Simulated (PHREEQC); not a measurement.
PHREEQC input (ion-association model, phreeqc.dat):

```
SOLUTION 1
  temp 25
  units mol/kgw
  pH 7 charge
  K 0.00672
  Si 0.0043
  Na 0.0086
  C(4) 0.00046
END
```

Output (species under 1e-12 mol/kgw left out):

```
Initial solution 1.

-----------------------------Solution composition------------------------------

	Elements           Molality       Moles

	C(4)              4.600e-04   4.600e-04
	K                 6.720e-03   6.720e-03
	Na                8.600e-03   8.600e-03
	Si                4.300e-03   4.300e-03

----------------------------Description of solution----------------------------

                                       pH  =  11.930      Charge balance
                                       pe  =   4.000
    Specific Conductance (µS/cm,  25°C)  = 2676
                        Density (g/cm³)  =   0.99798
                               Volume (L)  =   1.00309
                        Activity of water  =   0.999
                 Ionic strength (mol/kgw)  =   1.602e-02
                       Mass of water (kg)  =   1.000e+00
                 Total alkalinity (eq/kg)  =   1.532e-02
                       Total CO2 (mol/kg)  =   4.600e-04
                       Temperature (°C)  =  25.00
                  Electrical balance (eq)  =  -6.939e-18
 Percent error, 100*(Cat-|An|)/(Cat+|An|)  =  -0.00
                               Iterations  =   9
                                  Total H  = 1.110348e+02
                                  Total O  = 5.553460e+01

----------------------------Distribution of species----------------------------

                                               Log       Log       Log    mole V
   Species          Molality    Activity  Molality  Activity     Gamma  cm³/mol

   OH-             9.808e-03   8.614e-03    -2.008    -2.065    -0.056     -4.00
   H+              1.309e-12   1.174e-12   -11.883   -11.930    -0.047      0.00
   H2O             5.551e+01   9.995e-01     1.744    -0.000     0.000     18.07
C(4)          4.600e-04
   CO3-2           4.123e-04   2.537e-04    -3.385    -3.596    -0.211     -4.91
   NaCO3-          4.053e-05   3.572e-05    -4.392    -4.447    -0.055     -0.87
   HCO3-           7.173e-06   6.353e-06    -5.144    -5.197    -0.053     24.81
   NaHCO3          2.691e-08   2.701e-08    -7.570    -7.568     0.002      1.80
   CO2             1.672e-11   1.678e-11   -10.777   -10.775     0.002     34.43
K             6.720e-03
   K+              6.720e-03   5.906e-03    -2.173    -2.229    -0.056      9.09
Na            8.600e-03
   Na+             8.559e-03   7.561e-03    -2.068    -2.121    -0.054     -1.34
   NaCO3-          4.053e-05   3.572e-05    -4.392    -4.447    -0.055     -0.87
   NaHCO3          2.691e-08   2.701e-08    -7.570    -7.568     0.002      1.80
Si            4.300e-03
   H3SiO4-         3.945e-03   3.473e-03    -2.404    -2.459    -0.055     28.06
   H2SiO4-2        3.269e-04   2.012e-04    -3.486    -3.696    -0.211     (0)
   H4SiO4          2.756e-05   2.766e-05    -4.560    -4.558     0.002     52.08

------------------------------Saturation indices-------------------------------

  Phase               SI** log IAP   log K(298 K,   1 atm)

  Chalcedony       -1.01     -4.56   -3.55  SiO2
  CO2(g)           -9.31    -10.78   -1.47  CO2
  H2(g)           -31.91    -35.01   -3.10  H2
  H2O(g)           -1.50     -0.00    1.50  H2O
  O2(g)           -19.47    -22.36   -2.89  O2
  Quartz           -0.58     -4.56   -3.98  SiO2
  SiO2(a)          -1.85     -4.56   -2.71  SiO2

**For a gas, SI = log10(fugacity). Fugacity = pressure * phi / 1 atm.
  For ideal gases, phi = 1.
```

Precipitation was switched off in this run. Rows of some solids may be left out of the saturation table. The pe isn't typed and stays at its default of 4, so the indices of metals, sulfur and redox gases mean little. The printed conductance leaves out ions that have no diffusion coefficient in the database.
